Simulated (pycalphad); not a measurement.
CALPHAD calculation (pycalphad, COST 507 light-alloy database (1999)), 1 atm. The database dates from 1999; later assessments differ in places, in temperatures and in the compounds included. Kinetics are ignored, which matters at the lower temperatures.

Task: Which phases does B-44 at.% C hold at 2087 K, with what compositions and amounts?

Result: B4C with 19.8 at.% C and graphite with 99.13 at.% C. The lever rule gives (44 − 19.8)/(99.1 − 19.8) = 0.30 of graphite and 0.70 of B4C.

Task: Which phases does B-87 at.% C hold at 1480 K, with what compositions and amounts?

Result: B4C with 20.0 at.% C and graphite with 99.85 at.% C. The lever rule gives (87 − 20.0)/(99.9 − 20.0) = 0.84 of graphite and 0.16 of B4C.

Task: Which phases does B-93 at.% C hold at 500 K, with what compositions and amounts?

Result: B4C with 20.0 at.% C and graphite with >99.99 at.% C. The lever rule gives (93 − 20.0)/(100.0 − 20.0) = 0.91 of graphite and 0.09 of B4C.

Task: Which phases does B-45 at.% C hold at 1060 K, with what compositions and amounts?

Result: B4C with 20.0 at.% C and graphite with 99.99 at.% C. The lever rule gives (45 − 20.0)/(100.0 − 20.0) = 0.31 of graphite and 0.69 of B4C.

Database names, with the compositions (at.%) that they take in these runs: B4C: B 80-93 C 7-20.
